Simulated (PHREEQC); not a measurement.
PHREEQC input (ion-association model, phreeqc.dat):

```
SOLUTION 1
  temp 25
  units mol/kgw
  pH 7 charge
  F 0.0144
  Na 0.0076
END
```

Output (species under 1e-10 mol/kgw left out):

```
Initial solution 1.

-----------------------------Solution composition------------------------------

	Elements           Molality       Moles

	F                 1.440e-02   1.440e-02
	Na                7.600e-03   7.600e-03

----------------------------Description of solution----------------------------

                                       pH  =   3.257      Charge balance
                                       pe  =   4.000
    Specific Conductance (µS/cm,  25°C)  = 962
                        Density (g/cm³)  =   0.99744
                               Volume (L)  =   1.00302
                        Activity of water  =   1.000
                 Ionic strength (mol/kgw)  =   8.173e-03
                       Mass of water (kg)  =   1.000e+00
                 Total alkalinity (eq/kg)  =  -6.800e-03
                       Temperature (°C)  =  25.00
                  Electrical balance (eq)  =   2.402e-14
 Percent error, 100*(Cat-|An|)/(Cat+|An|)  =   0.00
                               Iterations  =   7
                                  Total H  = 1.110192e+02
                                  Total O  = 5.550622e+01

----------------------------Distribution of species----------------------------

                                               Log       Log       Log    mole V
   Species          Molality    Activity  Molality  Activity     Gamma  cm³/mol

   H+              6.020e-04   5.536e-04    -3.220    -3.257    -0.036      0.00
   H2O             5.551e+01   9.996e-01     1.744    -0.000     0.000     18.07
F             1.440e-02
   F-              7.989e-03   7.256e-03    -2.098    -2.139    -0.042     -1.26
   HF              6.014e-03   6.025e-03    -2.221    -2.220     0.001     12.50
   HF2-            1.844e-04   1.677e-04    -3.734    -3.775    -0.041     22.12
   NaF             2.875e-05   2.880e-05    -4.541    -4.541     0.001      7.26
Na            7.600e-03
   Na+             7.571e-03   6.898e-03    -2.121    -2.161    -0.040     -1.39
   NaF             2.875e-05   2.880e-05    -4.541    -4.541     0.001      7.26

------------------------------Saturation indices-------------------------------

  Phase               SI** log IAP   log K(298 K,   1 atm)

  H2(g)           -14.56    -17.66   -3.10  H2
  H2O(g)           -1.50     -0.00    1.50  H2O
  O2(g)           -54.16    -57.05   -2.89  O2

**For a gas, SI = log10(fugacity). Fugacity = pressure * phi / 1 atm.
  For ideal gases, phi = 1.
```

No solid was allowed to form. Species that the database lacks are ignored. Rows of some solids may be left out of the saturation table. The pe isn't typed and stays at its default of 4, so the indices of metals, sulfur and redox gases mean little.
